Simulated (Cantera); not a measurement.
Charge: 1 mol CH2F2, 1.2 mol H2, at 0.520 bar.

Equilibrium computed with Cantera from the NASA thermochemical tables; the gas is ideal and each condensed phase is pure. Candidate condensed phases: C, C6H6, C7H8, C8H18; 95 gas species. Equilibrium is a limit: real reactors are often held back by kinetics, nucleation or transport. All values below are at 950 K.

Base state: HF 0.632, H2 0.357, CH4 0.0111 (mole fractions); condensed: C(graphite).

What changes in the equilibrium state with this change: CH2F2 replaced by CHF3?


| species | before | after |
|---|---|---|
| HF | 0.632 | 0.938 |
| H2 | 0.357 | 0.0619 |
| CH4 | 0.0111 | 0.000333 |
| H2F2 | 9.83e-6 | 2.16e-5 |
| C(graphite), mol | 0.965 | 0.999 |

What changes in the equilibrium state with this change: CH2F2 replaced by CF4?


| species | before | after |
|---|---|---|
| HF | 0.632 | 0.857 |
| CF4 | <1e-9 | 0.143 |
| H2F2 | 9.83e-6 | 1.81e-5 |
| H2 | 0.357 | 1.72e-9 |
| CH4 | 0.0111 | <1e-9 |
| C(graphite), mol | 0.965 | 0.600 |
Gases not in the tables: C2F6 and larger saturated fluorocarbons.
